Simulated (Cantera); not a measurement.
What does this Cantera script print?

```python
import numpy as np
import cantera as ct

gas_names = [...]  # 139 gases of nasa_gas.yaml made of C, Cu, H, N, O
cond_names = """
    C(gr) C6H6(L) C7H8(L) C8H18(L),n-octa Cu(cr) Cu(L) CuO(s) CuO2H2(s) Cu2O(s) Cu2O(L) H2O(s) H2O(L)
""".split()


# ... load() reads the species with a 1 bar reference pressure and builds the phases ...
atoms = {
    'Cu': {'Cu': 1},
    'NH3': {'N': 1, 'H': 3},
    'CO': {'C': 1, 'O': 1},
}
top_T = {'C(gr)': 4500, 'CuO(s)': 1390}  # K; cautious upper limits of use, not melting points


# ... equilibrate(T, P, feed) seeds the gas with the atoms and calls Mixture.equilibrate('TP', solver="vcs", rtol=1e-11, max_steps=5000) ...
results = []
feed = {'Cu': 1, 'NH3': 14, 'CO': 24}  # mol
P = 100000  # Pa
for T in [1373, 1423, 1473, 1523, 1573, 1623, 1673, 1723, 1773, 1823, 1873, 1923]:
    mix = equilibrate(T, P, feed)
    results.append((T, P, feed, dict(zip(mix.species_names, mix.species_moles))))

top = {s: max(r[3][s] / sum(r[3][g] for g in gas_names) for r in results) for s in gas_names}
cols = sorted((s for s in top if top[s] > 0.001), key=lambda s: -top[s])[:5]
seen = [c for c in cond_names if any(r[3].get(c, 0) > 1e-12 for r in results)]
print("log10 of partial pressures in bar; condensed amounts in mol")
print(f"{'T/K':>10s}" + "".join(f"{s[:9]:>10s}" for s in cols + seen))
for T, P, feed, n in results:
    ng = sum(n[g] for g in gas_names)
    print(f"{T:10.4g}" + "".join(f"{np.log10(max(n[s] / ng * P / 1e5, 1e-99)):10.3f}" for s in cols)
          + "".join(f"{n.get(c, 0):10.4g}" for c in seen))
```

Result:

```
log10 of partial pressures in bar; condensed amounts in mol
       T/K        CO        H2        N2        Cu     C(gr)     Cu(L)
      1373    -0.337    -0.396    -0.870    -6.102   0.02282         1
      1423    -0.336    -0.395    -0.871    -5.679  0.005238    0.9999
      1473    -0.336    -0.395    -0.871    -5.286         0    0.9997
      1523    -0.336    -0.395    -0.871    -4.919         0    0.9994
      1573    -0.336    -0.394    -0.871    -4.577         0    0.9986
      1623    -0.336    -0.394    -0.871    -4.255         0    0.9971
      1673    -0.336    -0.394    -0.871    -3.954         0    0.9942
      1723    -0.336    -0.394    -0.871    -3.671         0    0.9889
      1773    -0.336    -0.394    -0.871    -3.404         0    0.9794
      1823    -0.336    -0.395    -0.872    -3.152         0    0.9632
      1873    -0.337    -0.395    -0.872    -2.915         0    0.9363
      1923    -0.337    -0.395    -0.872    -2.690         0    0.8929
```

Method: chemical equilibrium by Gibbs-energy minimisation in Cantera with the NASA 1993 tables (ideal gas, pure condensed phases).
